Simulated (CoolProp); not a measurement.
The fluid at 422.7 K and 3.43 MPa is throttled through a valve to 0.781 MPa with no heat exchange. The same conditions are run with several fluids, on thermodynamics alone (safety and materials aside).

Computed with CoolProp (reference Helmholtz-energy equation of state of each fluid (dimethyl carbonate: Zhou 2011; decamethylcyclopentasiloxane (D5): Thol 2019; n-dodecane: Lemmon 2004; n-heptane: Span 2003; octamethyltrisiloxane (MDM): Thol 2017)).

```
fluid                              temperature change (K)  final density (kg/m³)
---------------------------------  ----------------------  ---------------------
dimethyl carbonate                                   +0.3                    884
decamethylcyclopentasiloxane (D5)                       …                      …
n-dodecane                                              …                    652
n-heptane                                            +0.3                      …
octamethyltrisiloxane (MDM)                             …                      …
```

Problem. What belongs in the gaps?

Solution. 
- decamethylcyclopentasiloxane (D5), temperature change (K): +0.8
- decamethylcyclopentasiloxane (D5), final density (kg/m³): 820
- n-dodecane, temperature change (K): +0.7
- n-heptane, final density (kg/m³): 562
- octamethyltrisiloxane (MDM), temperature change (K): +0.5
- octamethyltrisiloxane (MDM), final density (kg/m³): 681
